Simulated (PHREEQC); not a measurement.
PHREEQC input (ion-association model, phreeqc.dat):

```
SOLUTION 1
  temp 25
  units mol/kgw
  pH 7 charge
  F 0.17
  P 0.0047
  N(5) 0.11
END
```

Output (species under 1e-12 mol/kgw left out):

```
Initial solution 1.

-----------------------------Solution composition------------------------------

	Elements           Molality       Moles

	F                 1.700e-01   1.700e-01
	N(5)              1.100e-01   1.100e-01
	P                 4.700e-03   4.700e-03

----------------------------Description of solution----------------------------

                                       pH  =   1.033      Charge balance
                                       pe  =   4.000
    Specific Conductance (µS/cm,  25°C)  = 39239
                        Density (g/cm³)  =   1.00221
                               Volume (L)  =   1.00856
                        Activity of water  =   0.993
                 Ionic strength (mol/kgw)  =   1.131e-01
                       Mass of water (kg)  =   1.000e+00
                 Total alkalinity (eq/kg)  =  -2.847e-01
                       Temperature (°C)  =  25.00
                  Electrical balance (eq)  =  -3.686e-18
 Percent error, 100*(Cat-|An|)/(Cat+|An|)  =  -0.00
                               Iterations  =  10
                                  Total H  = 1.113065e+02
                                  Total O  = 5.585502e+01

----------------------------Distribution of species----------------------------

                                               Log       Log       Log    mole V
   Species          Molality    Activity  Molality  Activity     Gamma  cm³/mol

   H+              1.131e-01   9.277e-02    -0.947    -1.033    -0.086      0.00
   H2O             5.551e+01   9.933e-01     1.744    -0.003     0.000     18.07
F             1.700e-01
   HF              1.663e-01   1.707e-01    -0.779    -0.768     0.011     12.50
   F-              1.631e-03   1.227e-03    -2.788    -2.911    -0.124     -1.03
   HF2-            1.038e-03   8.034e-04    -2.984    -3.095    -0.111     22.35
N(5)          1.100e-01
   NO3-            1.100e-01   8.177e-02    -0.959    -1.087    -0.129     29.79
P             4.700e-03
   H3PO4           4.287e-03   4.400e-03    -2.368    -2.356     0.011     47.41
   H2PO4-          4.126e-04   3.222e-04    -3.384    -3.492    -0.107     33.62
   HPO4-2          5.966e-10   2.156e-10    -9.224    -9.666    -0.442      7.86

------------------------------Saturation indices-------------------------------

  Phase               SI** log IAP   log K(298 K,   1 atm)

  H2(g)           -10.11    -13.22   -3.10  H2
  H2O(g)           -1.51     -0.00    1.50  H2O
  O2(g)           -63.06    -65.96   -2.89  O2

**For a gas, SI = log10(fugacity). Fugacity = pressure * phi / 1 atm.
  For ideal gases, phi = 1.
```

Precipitation was switched off in this run. Species that the database lacks are ignored. Rows of some solids may be left out of the saturation table. The pe isn't typed and stays at its default of 4, so the indices of metals, sulfur and redox gases mean little.
